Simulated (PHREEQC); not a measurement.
0.048 mol of Quartz (SiO2) reacts with 1 kg of water holding 0.012 mol/kgw KCl at 60 °C by the database's rate law, with 21 m² per mol, salt factor 1. Oxygen is held at 0.21 atm. CO2 is held at log p = -3.4 (atm). No other solid was allowed to form.

Base run: PHREEQC, ion-association model, phreeqc.dat. Each further column changes one thing. The table gives dissolved Si (mol/kgw).

```
time (s)      base  surface area ten times larger  temperature from 60 to 75 °C
--------  --------  -----------------------------  ----------------------------
1000      9.28e-10                        9.28e-9                       3.76e-9
2510       2.33e-9                        2.33e-8                       9.45e-9
3980       3.69e-9                        3.69e-8                       1.50e-8
6310       5.86e-9                        5.86e-8                       2.37e-8
15800      1.47e-8                        1.47e-7                       5.95e-8
39800      3.69e-8                        3.69e-7                       1.50e-7
63100      5.86e-8                        5.85e-7                       2.37e-7
100000     9.28e-8                        9.27e-7                       3.76e-7
251000     2.33e-7                        2.32e-6                       9.43e-7
631000     5.85e-7                        5.80e-6                       2.37e-6
1000000    9.27e-7                        9.14e-6                       3.75e-6
```

Constants without temperature data keep their 25 °C values here.
